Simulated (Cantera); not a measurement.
Cantera with NASA thermochemical tables; ideal gases at 1 bar, condensed phases pure. Values are per mole of reaction as written; species without (g) are pure solids or liquids, kept so even where they would boil at 1 bar.

Cl2(g) + CaO ⇌ O(g) + CaCl2, with ΔH° = 88.5 kJ and ΔS° = 4.5 J/K at 300 K.

**Question.** How far is the shortcut ΔG° ≈ ΔH°(300 K) − T·ΔS°(300 K) from the full temperature-dependent value at 800, 1000, 1200, 1400, 1600, 1800, 2000 K?

**Answer.** 
| T (K) | shortcut (kJ) | full (kJ) | difference (kJ) | difference in log10 K | condensed phases |
|---|---|---|---|---|---|
| 800 | 84.9 | 80.6 | 4.3 | -0.28 | CaO(s), CaCl2(s) |
| 1000 | 84.0 | 76.7 | 7.3 | -0.38 | CaO(s), CaCl2(s) |
| 1200 | 83.1 | 67.7 | 15.4 | -0.67 | CaO(s), CaCl2(l) |
| 1400 | 82.2 | 56.5 | 25.8 | -0.96 | CaO(s), CaCl2(l) |
| 1600 | 81.3 | 44.4 | 37.0 | -1.21 | CaO(s), CaCl2(l) |
| 1800 | 80.4 | 31.5 | 48.9 | -1.42 | CaO(s), CaCl2(l) |
| 2000 | 79.5 | 18.1 | 61.4 | -1.60 | CaO(s), CaCl2(l) |
The shortcut ignores heat capacities and the phase changes listed.
